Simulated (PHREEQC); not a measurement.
PHREEQC input (ion-association model, phreeqc.dat):

```
SOLUTION 1
  temp 25
  units mmol/kgw
  pH 7 charge
  N(5) 13
  B 0.37
END
```

Output:

```
Initial solution 1.

-----------------------------Solution composition------------------------------

	Elements           Molality       Moles

	B                 3.700e-04   3.700e-04
	N(5)              1.300e-02   1.300e-02

----------------------------Description of solution----------------------------

                                       pH  =   1.930      Charge balance
                                       pe  =   4.000
    Specific Conductance (µS/cm,  25°C)  = 5055
                        Density (g/cm³)  =   0.99749
                               Volume (L)  =   1.00336
                        Activity of water  =   1.000
                 Ionic strength (mol/kgw)  =   1.300e-02
                       Mass of water (kg)  =   1.000e+00
                 Total alkalinity (eq/kg)  =  -1.300e-02
                       Temperature (°C)  =  25.00
                  Electrical balance (eq)  =   4.803e-12
 Percent error, 100*(Cat-|An|)/(Cat+|An|)  =   0.00
                               Iterations  =   9
                                  Total H  = 1.110265e+02
                                  Total O  = 5.554633e+01

----------------------------Distribution of species----------------------------

                                               Log       Log       Log    mole V
   Species          Molality    Activity  Molality  Activity     Gamma  cm³/mol

   H+              1.300e-02   1.176e-02    -1.886    -1.930    -0.043      0.00
   OH-             9.683e-13   8.602e-13   -12.014   -12.065    -0.051     -4.02
   H2O             5.551e+01   9.996e-01     1.744    -0.000     0.000     18.07
B             3.700e-04
   H3BO3           3.700e-04   3.711e-04    -3.432    -3.430     0.001     39.23
   H2BO3-          2.038e-11   1.816e-11   -10.691   -10.741    -0.050     (0)
H(0)          1.953e-15
   H2              9.763e-16   9.793e-16   -15.010   -15.009     0.001     28.61
N(5)          1.300e-02
   NO3-            1.300e-02   1.153e-02    -1.886    -1.938    -0.052     29.57
O(0)          0.000e+00
   O2              0.000e+00   0.000e+00   -62.363   -62.362     0.001     30.40

------------------------------Saturation indices-------------------------------

  Phase               SI** log IAP   log K(298 K,   1 atm)

  H2(g)           -11.91    -15.01   -3.10  H2
  H2O(g)           -1.50     -0.00    1.50  H2O
  O2(g)           -59.47    -62.36   -2.89  O2

**For a gas, SI = log10(fugacity). Fugacity = pressure * phi / 1 atm.
  For ideal gases, phi = 1.
```

This is a speciation only: nothing precipitates in the calculation. Rows of some solids may be left out of the saturation table. The pe isn't typed and stays at its default of 4, so the indices of metals, sulfur and redox gases mean little.
